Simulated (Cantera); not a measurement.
# CH3OH + NH3 (carbon deposition, reforming and gasification)

Charge: 1 mol CH3OH, 0.024 mol NH3, held at 0.240 Torr.

Method: chemical equilibrium by Gibbs-energy minimisation in Cantera with the NASA 1993 tables (ideal gas, pure condensed phases). Candidate condensed phases: C, C6H6, C7H8, C8H18, H2O; 136 gas species. Rates play no part.

```csv
T (°C),x H,x H2,x CO,x N2,x N,x O,x C
925,8.69e-6,0.668,0.328,0.00394,<1e-12,<1e-12,<1e-12
1125,0.000216,0.668,0.328,0.00394,<1e-12,<1e-12,<1e-12
1325,0.00243,0.666,0.328,0.00393,2.24e-12,1.03e-12,<1e-12
1525,0.0159,0.655,0.325,0.00390,1.23e-10,7.11e-11,6.23e-12
1725,0.0700,0.610,0.317,0.00380,3.02e-9,2.11e-9,3.02e-10
1925,0.217,0.487,0.292,0.00351,4.03e-8,3.33e-8,6.97e-9
2125,0.466,0.280,0.252,0.00302,3.35e-7,3.03e-7,9.66e-8
2325,0.679,0.102,0.217,0.00260,2.00e-6,1.63e-6,1.06e-6
2525,0.767,0.0285,0.202,0.00242,9.49e-6,8.17e-6,7.35e-6
```
x: gas mole fraction; nothing condenses.

From 925 °C to 2525 °C nothing is condensed. The main C-bearing gas is CO throughout.
